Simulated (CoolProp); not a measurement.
The fluid at 541.58 K and 2.17 MPa is throttled through a valve to 0.436 MPa with no heat exchange. The same conditions are run with several fluids, on thermodynamics alone (safety and materials aside).

Computed with CoolProp (reference Helmholtz-energy equation of state of each fluid (oxygen: Schmidt 1985; diethyl ether: Thol 2014; n-butane: Bücker 2006; ethane: Bücker 2006; tetrahydrofuran: Fiedler 2023)).

```csv
fluid,temperature change (K),final density (kg/m³)
oxygen,?,3.10
diethyl ether,-10.1,?
n-butane,?,?
ethane,?,?
tetrahydrofuran,?,7.39
```

What belongs in the gaps?


- oxygen, temperature change (K): -1.0
- diethyl ether, final density (kg/m³): 7.51
- n-butane, temperature change (K): -7.6
- n-butane, final density (kg/m³): 5.81
- ethane, temperature change (K): -3.9
- ethane, final density (kg/m³): 2.94
- tetrahydrofuran, temperature change (K): -13.5

Above 300 K oxygen's equation is extrapolated.
